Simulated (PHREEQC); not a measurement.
PHREEQC input (ion-association model, wateq4f.dat):

```
SOLUTION 1
  temp 25
  units mol/kgw
  pH 7 charge
  C(4) 0.00014
  Na 0.00028
  S(6) 0.29
  Mg 0.29
END
```

Output:

```
Initial solution 1.

-----------------------------Solution composition------------------------------

	Elements           Molality       Moles

	C(4)              1.400e-04   1.400e-04
	Mg                2.900e-01   2.900e-01
	Na                2.800e-04   2.800e-04
	S(6)              2.900e-01   2.900e-01

----------------------------Description of solution----------------------------

                                       pH  =   8.730      Charge balance
                                       pe  =   4.000
                        Activity of water  =   0.993
                 Ionic strength (mol/kgw)  =   4.604e-01
                       Mass of water (kg)  =   1.000e+00
                 Total alkalinity (eq/kg)  =   2.800e-04
                       Total CO2 (mol/kg)  =   1.400e-04
                       Temperature (°C)  =  25.00
                  Electrical balance (eq)  =   1.300e-11
 Percent error, 100*(Cat-|An|)/(Cat+|An|)  =   0.00
                               Iterations  =  13
                                  Total H  = 1.110126e+02
                                  Total O  = 5.666674e+01

----------------------------Distribution of species----------------------------

                                               Log       Log       Log    mole V
   Species          Molality    Activity  Molality  Activity     Gamma  cm³/mol

   OH-             8.356e-06   5.340e-06    -5.078    -5.272    -0.194     (0)
   H+              2.427e-09   1.862e-09    -8.615    -8.730    -0.115      0.00
   H2O             5.551e+01   9.931e-01     1.744    -0.003     0.000     18.07
C(4)          1.400e-04
   HCO3-           6.965e-05   4.851e-05    -4.157    -4.314    -0.157     (0)
   MgCO3           3.561e-05   3.959e-05    -4.448    -4.402     0.046     (0)
   MgHCO3+         2.936e-05   1.927e-05    -4.532    -4.715    -0.183     (0)
   CO3-2           5.191e-06   1.222e-06    -5.285    -5.913    -0.628     (0)
   CO2             1.839e-07   2.045e-07    -6.735    -6.689     0.046     (0)
   NaCO3-          5.778e-09   4.025e-09    -8.238    -8.395    -0.157     (0)
   NaHCO3          4.339e-09   4.825e-09    -8.363    -8.317     0.046     (0)
H(0)          4.413e-29
   H2              2.207e-29   2.453e-29   -28.656   -28.610     0.046     (0)
Mg            2.900e-01
   MgSO4           1.749e-01   1.944e-01    -0.757    -0.711     0.046     (0)
   Mg+2            1.150e-01   3.395e-02    -0.939    -1.469    -0.530     (0)
   MgOH+           9.103e-05   6.575e-05    -4.041    -4.182    -0.141     (0)
   MgCO3           3.561e-05   3.959e-05    -4.448    -4.402     0.046     (0)
   MgHCO3+         2.936e-05   1.927e-05    -4.532    -4.715    -0.183     (0)
Na            2.800e-04
   Na+             2.489e-04   1.768e-04    -3.604    -3.752    -0.148     (0)
   NaSO4-          3.109e-05   2.166e-05    -4.507    -4.664    -0.157     (0)
   NaCO3-          5.778e-09   4.025e-09    -8.238    -8.395    -0.157     (0)
   NaHCO3          4.339e-09   4.825e-09    -8.363    -8.317     0.046     (0)
O(0)          1.229e-35
   O2              6.143e-36   6.830e-36   -35.212   -35.166     0.046     (0)
S(6)          2.900e-01
   MgSO4           1.749e-01   1.944e-01    -0.757    -0.711     0.046     (0)
   SO4-2           1.151e-01   2.443e-02    -0.939    -1.612    -0.673     (0)
   NaSO4-          3.109e-05   2.166e-05    -4.507    -4.664    -0.157     (0)
   HSO4-           6.583e-09   4.422e-09    -8.182    -8.354    -0.173     (0)

------------------------------Saturation indices-------------------------------

  Phase               SI** log IAP   log K(298 K,   1 atm)

  Brucite          -0.86     15.98   16.84  Mg(OH)2
  CO2(g)           -5.22     -6.69   -1.47  CO2
  Epsomite         -0.96     -3.10   -2.14  MgSO4:7H2O
  H2(g)           -25.46    -28.61   -3.15  H2
  H2O(g)           -1.51     -0.00    1.51  H2O
  Magnesite         0.65     -7.38   -8.03  MgCO3
  Mirabilite       -8.03     -9.15   -1.11  Na2SO4:10H2O
  Nahcolite        -7.52     -8.07   -0.55  NaHCO3
  Natron          -12.14    -13.45   -1.31  Na2CO3:10H2O
  O2(g)           -32.27    -35.17   -2.89  O2
  Thenardite       -8.94     -9.12   -0.18  Na2SO4
  Thermonatrite   -13.55    -13.42    0.12  Na2CO3:H2O
  Trona           -20.70    -21.49   -0.80  NaHCO3:Na2CO3:2H2O

**For a gas, SI = log10(fugacity). Fugacity = pressure * phi / 1 atm.
  For ideal gases, phi = 1.
```

This is a speciation only: nothing precipitates in the calculation. Examples of supersaturated solids here: Magnesite (slow to form). Others may be too. Complexes and solids missing from the database can't appear. Rows of some solids may be left out of the saturation table. The pe isn't typed and stays at its default of 4, so the indices of metals, sulfur and redox gases mean little.
